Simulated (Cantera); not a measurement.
A freely propagating, adiabatic, planar premixed flame of C2H6 : O2 : N2 = 1 : 2.92 : 11 (molar parts), unburnt at 575 K and 6.42 atm; mixture-averaged transport, grid criteria slope 0.08 and curve 0.16, no radiation.

Detailed kinetics in Cantera: GRI-Mech 3.0 (53 species, 325 reactions). Burning velocities carry a grid error of a few per cent, more on coarse grids.

Task: How do the results move with these cheaper or finer settings: unity-Lewis-number transport; multicomponent transport; multicomponent+Soret transport; grid criteria slope 0.5, curve 1; grid criteria slope 0.25, curve 0.5; grid criteria slope 0.03, curve 0.06?

Result: 
```tsv
setting	laminar burning velocity	thermal thickness	peak x(CO)	peak x(OH)	grid points
as above	80.3 cm/s	0.0633 mm	0.0744	0.00594	146
unity-Lewis-number transport	59.7 cm/s	0.0761 mm	0.0688	0.00654	148
multicomponent transport	80.6 cm/s	0.0643 mm	0.0745	0.00593	146
multicomponent+Soret transport	79.8 cm/s	0.0642 mm	0.0745	0.00598	146
grid criteria slope 0.5, curve 1	90.7 cm/s	0.0690 mm	0.0764	0.00605	37
grid criteria slope 0.25, curve 0.5	84.0 cm/s	0.0653 mm	0.0752	0.00597	62
grid criteria slope 0.03, curve 0.06	79.2 cm/s	0.0627 mm	0.0740	0.00596	361
```
The base run took roughly 10 core-seconds.
Unity Lewis numbers drop preferential diffusion, which matters most where H2 and H carry the flame; Soret adds thermal diffusion.
